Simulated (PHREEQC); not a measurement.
PHREEQC input (ion-association model, wateq4f.dat):

```
SOLUTION 1
  temp 10
  units mmol/kgw
  pH 7 charge
  F 58.8
  Si 4.8
  N(-3) 9.6
  As(5) 0.85
END
```

Output (species under 1e-12 mol/kgw left out):

```
Initial solution 1.

-----------------------------Solution composition------------------------------

	Elements           Molality       Moles

	As(5)             8.500e-04   8.500e-04
	F                 5.880e-02   5.880e-02
	N(-3)             9.600e-03   9.600e-03
	Si                4.800e-03   4.800e-03

----------------------------Description of solution----------------------------

                                       pH  =   2.327      Charge balance
                                       pe  =   4.000
                        Activity of water  =   0.999
                 Ionic strength (mol/kgw)  =   1.967e-02
                       Mass of water (kg)  =   1.000e+00
                 Total alkalinity (eq/kg)  =  -5.005e-02
                       Temperature (°C)  =  10.00
                  Electrical balance (eq)  =   9.248e-15
 Percent error, 100*(Cat-|An|)/(Cat+|An|)  =   0.00
                               Iterations  =  10
                                  Total H  = 1.110834e+02
                                  Total O  = 5.550962e+01

----------------------------Distribution of species----------------------------

                                               Log       Log       Log    mole V
   Species          Molality    Activity  Molality  Activity     Gamma  cm³/mol

   H+              5.273e-03   4.706e-03    -2.278    -2.327    -0.049      0.00
   H2O             5.551e+01   9.992e-01     1.744    -0.000     0.000     18.02
As(5)         8.500e-04
   H2AsO4-         4.992e-04   4.365e-04    -3.302    -3.360    -0.058     (0)
   H3AsO4          3.508e-04   3.524e-04    -3.455    -3.453     0.002     (0)
   HAsO4-2         1.025e-08   5.991e-09    -7.989    -8.223    -0.233     (0)
F             5.880e-02
   HF              2.101e-02   2.111e-02    -1.677    -1.676     0.002     (0)
   SiF6-2          4.800e-03   2.844e-03    -2.319    -2.546    -0.227     (0)
   F-              4.462e-03   3.884e-03    -2.350    -2.411    -0.060     (0)
   H2F2            1.949e-03   1.958e-03    -2.710    -2.708     0.002     (0)
   HF2-            3.124e-04   2.720e-04    -3.505    -3.565    -0.060     (0)
N(-3)         9.600e-03
   NH4+            9.600e-03   8.394e-03    -2.018    -2.076    -0.058     (0)
   NH3             3.324e-10   3.324e-10    -9.478    -9.478     0.000     (0)
Si            4.800e-03
   SiF6-2          4.800e-03   2.844e-03    -2.319    -2.546    -0.227     (0)
   H4SiO4          2.587e-10   2.599e-10    -9.587    -9.585     0.002     (0)

------------------------------Saturation indices-------------------------------

  Phase               SI** log IAP   log K(283 K,   1 atm)

  As2O5(cr)       -15.43     -6.90    8.52  As2O5
  Chalcedony       -5.85     -9.58   -3.73  SiO2
  Cristobalite     -5.78     -9.58   -3.80  SiO2
  H2(g)           -12.65    -15.74   -3.08  H2
  H2O(g)           -1.92     -0.00    1.92  H2O
  NH3(g)          -11.57     -9.48    2.09  NH3
  O2(g)           -63.24    -66.01   -2.77  O2
  Quartz           -5.37     -9.58   -4.21  SiO2
  Silicagel        -6.39     -9.58   -3.19  SiO2
  SiO2(a)          -6.74     -9.58   -2.84  SiO2

**For a gas, SI = log10(fugacity). Fugacity = pressure * phi / 1 atm.
  For ideal gases, phi = 1.
```

No solid was allowed to form. Complexes and solids missing from the database can't appear. wateq4f.dat counts part of the HF as a dimer, H2F2, which phreeqc.dat doesn't know; its constant is uncertain. At this temperature some constants are extrapolated from 25 °C, and those without enthalpy data are left unchanged. SiF6-2 is the database's only silicon fluoride. Rows of some solids may be left out of the saturation table. The pe isn't typed and stays at its default of 4, so the indices of metals, sulfur and redox gases mean little. Solids whose constants lack an enthalpy keep their 25 °C log K in the table.
